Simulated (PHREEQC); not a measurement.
**Leach liquor: speciation**

Dissolve 0.072 mol/kgw H2SO4, 0.0021 mol/kgw CuSO4 and 0.0084 mol/kgw Fe2(SO4)3 at 25 °C. Closed to the air; pH follows from the charge balance.

All values are PHREEQC results (ion-association model, wateq4f.dat), not measurements.

Question: Give the saturation index SI = log(IAP/K) of Hematite (Fe2O3), Chalcanthite (CuSO4:5H2O), Fe(OH)3(a) (Fe(OH)3), Goethite (FeOOH), before anything precipitates. Which could form?

Answer: Hematite +3.13; Chalcanthite -2.81; Fe(OH)3(a) -5.33; Goethite +0.56. Supersaturated: Hematite, Goethite. (pH 1.19.)

A positive SI says that a solid can form, not how fast.
